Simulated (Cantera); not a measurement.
## Equilibrium for titanium nitride, carbide and oxide coatings: Ti(OiPr)₄ + N₂

A closed system holds: 1 mol Ti(OiPr)₄, 1.2 mol N₂, held at 0.00250 bar.

These are equilibrium values from Cantera (NASA tables, ideal gas, pure condensed phases), not measurements of a reactor. Candidate condensed phases: C, C₆H₆, C₇H₈, C₈H₁₈, H₂O, Ti, TiC, TiN, TiO, TiO₂, Ti₂O₃, Ti₃O₅, Ti₄O₇; 139 gas species. The feed counts by its element totals alone. TiN, TiC: taken at fixed stoichiometry. Condensed phases not in the tables: solid solutions among these carbides, nitrides and lower oxides. The numbers say what is thermodynamically allowed, not how fast it happens.

From 1150 K to 1250 K the condensed part is C(graphite) + TiN(s). From 1300 K to 1600 K the condensed part is C(graphite) + TiC(s).

```csv
T (K),log p H₂,log p CO,log p N₂,log p H,log p HCN,log p CH₄,n C(graphite),n TiN(s),n TiC(s)
1150,-2.73,-3.27,-4.03,-8.49,-7.76,-7.09,8.00,1.00,0
1200,-2.73,-3.27,-4.03,-8.07,-7.51,-7.26,8.00,1.00,0
1250,-2.73,-3.27,-4.03,-7.68,-7.28,-7.41,8.00,1.00,0
1300,-2.74,-3.28,-3.81,-7.33,-6.96,-7.58,7.00,0,1.00
1350,-2.74,-3.28,-3.81,-6.99,-6.76,-7.72,7.00,0,1.00
1400,-2.74,-3.28,-3.81,-6.68,-6.58,-7.84,7.00,0,1.00
1450,-2.74,-3.28,-3.81,-6.39,-6.41,-7.96,7.00,0,1.00
1500,-2.74,-3.28,-3.81,-6.12,-6.25,-8.07,7.00,0,1.00
1550,-2.74,-3.28,-3.81,-5.87,-6.10,-8.17,6.99,0,1.00
1600,-2.74,-3.28,-3.81,-5.63,-5.96,-8.27,6.99,0,1.00
```
log p: log10 of the partial pressure in bar; n: condensed amount in mol.
